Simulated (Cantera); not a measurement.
Cantera with NASA thermochemical tables; ideal gases at 1 bar, condensed phases pure. Values are per mole of reaction as written; species without (g) are pure solids or liquids, kept so even where they would boil at 1 bar.

Between 1448 and 1698 K, where is each reaction favourable under standard conditions?
- 6 Li(g) + 2 NO2(g) → N2O(g) + 3 Li2O


- 6 Li(g) + 2 NO2(g) → N2O(g) + 3 Li2O: ΔG° is -1371 kJ at 1448 K and -1151 kJ at 1698 K; it stays negative (K > 1). ΔH° is -2628 kJ and ΔS° -870 J/K at 1698 K.
